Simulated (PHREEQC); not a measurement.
PHREEQC input (ion-association model, wateq4f.dat):

```
SOLUTION 1
  temp 20
  units mmol/kgw
  pH 7 charge
  N(5) 42
  S(6) 15.832
  Zn 15.8
  Mn(2) 0.032
END
```

Output:

```
Initial solution 1.

-----------------------------Solution composition------------------------------

	Elements           Molality       Moles

	Mn(2)             3.200e-05   3.200e-05
	N(5)              4.200e-02   4.200e-02
	S(6)              1.583e-02   1.583e-02
	Zn                1.580e-02   1.580e-02

----------------------------Description of solution----------------------------

                                       pH  =   1.536      Charge balance
                                       pe  =   4.000
                        Activity of water  =   0.998
                 Ionic strength (mol/kgw)  =   7.926e-02
                       Mass of water (kg)  =   1.000e+00
                 Total alkalinity (eq/kg)  =  -4.200e-02
                       Temperature (°C)  =  20.00
                  Electrical balance (eq)  =   1.281e-12
 Percent error, 100*(Cat-|An|)/(Cat+|An|)  =   0.00
                               Iterations  =   8
                                  Total H  = 1.110544e+02
                                  Total O  = 5.569554e+01

----------------------------Distribution of species----------------------------

                                               Log       Log       Log    mole V
   Species          Molality    Activity  Molality  Activity     Gamma  cm³/mol

   H+              3.478e-02   2.908e-02    -1.459    -1.536    -0.078      0.00
   OH-             2.986e-13   2.331e-13   -12.525   -12.632    -0.108     (0)
   H2O             5.551e+01   9.982e-01     1.744    -0.001     0.000     18.05
H(0)          1.236e-14
   H2              6.182e-15   6.296e-15   -14.209   -14.201     0.008     (0)
Mn(2)         3.200e-05
   Mn+2            2.770e-05   1.191e-05    -4.558    -4.924    -0.367     (0)
   MnSO4           4.254e-06   4.333e-06    -5.371    -5.363     0.008     (0)
   Mn(NO3)2        4.969e-08   5.061e-08    -7.304    -7.296     0.008     (0)
   MnOH+           8.688e-15   6.942e-15   -14.061   -14.159    -0.097     (0)
   Mn(OH)3-        9.557e-36   7.636e-36   -35.020   -35.117    -0.097     (0)
N(5)          4.200e-02
   NO3-            4.200e-02   3.249e-02    -1.377    -1.488    -0.112     (0)
   Mn(NO3)2        4.969e-08   5.061e-08    -7.304    -7.296     0.008     (0)
O(0)          0.000e+00
   O2              0.000e+00   0.000e+00   -65.629   -65.621     0.008     (0)
S(6)          1.583e-02
   HSO4-           7.221e-03   5.728e-03    -2.141    -2.242    -0.101     (0)
   SO4-2           5.572e-03   2.255e-03    -2.254    -2.647    -0.393     (0)
   ZnSO4           2.767e-03   2.818e-03    -2.558    -2.550     0.008     (0)
   Zn(SO4)2-2      1.338e-04   5.371e-05    -3.874    -4.270    -0.396     (0)
   MnSO4           4.254e-06   4.333e-06    -5.371    -5.363     0.008     (0)
Zn            1.580e-02
   Zn+2            1.290e-02   5.545e-03    -1.889    -2.256    -0.367     (0)
   ZnSO4           2.767e-03   2.818e-03    -2.558    -2.550     0.008     (0)
   Zn(SO4)2-2      1.338e-04   5.371e-05    -3.874    -4.270    -0.396     (0)
   ZnOH+           1.783e-10   1.419e-10    -9.749    -9.848    -0.099     (0)
   Zn(OH)2         8.080e-17   8.229e-17   -16.093   -16.085     0.008     (0)
   Zn(OH)3-        1.122e-26   8.934e-27   -25.950   -26.049    -0.099     (0)
   Zn(OH)4-2       1.211e-37   4.861e-38   -36.917   -37.313    -0.396     (0)

------------------------------Saturation indices-------------------------------

  Phase               SI** log IAP   log K(293 K,   1 atm)

  Bianchite        -3.14     -4.91   -1.76  ZnSO4:6H2O
  Birnessite      -34.38      9.22   43.60  MnO2
  Goslarite        -2.91     -4.91   -2.00  ZnSO4:7H2O
  H2(g)           -11.07    -14.20   -3.13  H2
  H2O(g)           -1.64     -0.00    1.64  H2O
  Hausmannite     -56.77      5.52   62.29  Mn3O4
  Manganite       -21.66      3.68   25.34  MnOOH
  MnSO4           -10.43     -7.57    2.86  MnSO4
  Nsutite         -33.34      9.22   42.56  MnO2
  O2(g)           -62.77    -65.62   -2.85  O2
  Pyrochroite     -17.05     -1.85   15.20  Mn(OH)2
  Pyrolusite      -32.97      9.22   42.19  MnO2
  Zincite(c)      -10.60      0.82   11.41  ZnO
  Zincosite        -8.15     -4.90    3.25  ZnSO4
  Zn(NO3)2:6H2O    -8.61     -5.24    3.37  Zn(NO3)2:6H2O
  Zn(OH)2-a       -11.63      0.82   12.45  Zn(OH)2
  Zn(OH)2-b       -10.93      0.82   11.75  Zn(OH)2
  Zn(OH)2-c       -11.38      0.82   12.20  Zn(OH)2
  Zn(OH)2-e       -10.68      0.82   11.50  Zn(OH)2
  Zn(OH)2-g       -10.89      0.82   11.71  Zn(OH)2
  Zn2(OH)2SO4     -11.59     -4.09    7.50  Zn2(OH)2SO4
  Zn3O(SO4)2      -28.79     -8.99   19.80  ZnO:2ZnSO4
  Zn4(OH)6SO4     -30.86     -2.46   28.40  Zn4(OH)6SO4
  ZnMetal         -36.47    -10.26   26.22  Zn
  ZnO(a)          -10.49      0.82   11.31  ZnO
  ZnSO4:H2O        -4.47     -4.90   -0.44  ZnSO4:H2O

**For a gas, SI = log10(fugacity). Fugacity = pressure * phi / 1 atm.
  For ideal gases, phi = 1.
```

No solid was allowed to form. Rows of some solids may be left out of the saturation table. The pe isn't typed and stays at its default of 4, so the indices of metals, sulfur and redox gases mean little.
